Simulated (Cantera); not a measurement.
## Gas activation for diamond growth

An isothermal, constant-pressure homogeneous reactor starts with CH4 : H2 : CO2 : N2 = 0.0037 : 1 : 0.0028 : 0.056 (molar parts), at 2775 K and 0.132 atm.

Cantera simulation using GRI-Mech 3.0 (53 species, 325 reactions); the numbers are that mechanism's predictions, not measurements.

| t (s) | x CH4 | x H2 | x CO2 | x H2O2 | x H2O | x C2H6 | x CH2 |
|---|---|---|---|---|---|---|---|
| 2.00e-5 | 0.00320 | 0.938 | 0.00255 | <1e-12 | 8.03e-5 | 9.35e-9 | 2.35e-6 |
| 5.87e-5 | 0.00285 | 0.931 | 0.00201 | <1e-12 | 0.000607 | 3.10e-8 | 1.20e-5 |
| 0.000172 | 0.00205 | 0.914 | 0.000319 | <1e-12 | 0.00225 | 4.92e-8 | 4.95e-5 |
| 0.000505 | 0.000619 | 0.891 | 1.05e-6 | <1e-12 | 0.00242 | 8.41e-9 | 5.75e-5 |
| 0.00148 | 8.74e-5 | 0.867 | 1.01e-6 | <1e-12 | 0.00203 | 2.30e-10 | 1.96e-5 |
| 0.00435 | 2.24e-5 | 0.830 | 6.99e-7 | <1e-12 | 0.00104 | 2.04e-11 | 1.26e-5 |
| 0.0128 | 2.75e-6 | 0.783 | 1.22e-7 | <1e-12 | 0.000141 | <1e-12 | 3.52e-6 |
| 0.0374 | 5.22e-7 | 0.767 | 1.92e-9 | <1e-12 | 2.14e-6 | <1e-12 | 8.44e-7 |
| 0.110 | 4.35e-7 | 0.766 | 4.00e-10 | <1e-12 | 4.45e-7 | <1e-12 | 7.06e-7 |
| 0.322 | 3.76e-7 | 0.766 | 3.57e-10 | <1e-12 | 3.96e-7 | <1e-12 | 6.11e-7 |
| 0.945 | 2.58e-7 | 0.766 | 2.88e-10 | <1e-12 | 3.20e-7 | <1e-12 | 4.19e-7 |
| 2.77 | 1.92e-7 | 0.766 | 2.39e-10 | <1e-12 | 2.65e-7 | <1e-12 | 3.11e-7 |
| 8.13 | 1.89e-7 | 0.766 | 2.37e-10 | <1e-12 | 2.63e-7 | <1e-12 | 3.08e-7 |
| 23.9 | 1.89e-7 | 0.766 | 2.37e-10 | <1e-12 | 2.63e-7 | <1e-12 | 3.08e-7 |
| 70.0 | 1.89e-7 | 0.766 | 2.37e-10 | <1e-12 | 2.63e-7 | <1e-12 | 3.08e-7 |
x: mole fraction; the columns are a selection and need not sum to one.

Equilibrium at this temperature and pressure: CH4 1.90e-7, H2 0.766, CO2 2.38e-10, H2O2 <1e-12, H2O 2.65e-7, C2H6 <1e-12, CH2 3.08e-7 (gas phase only).
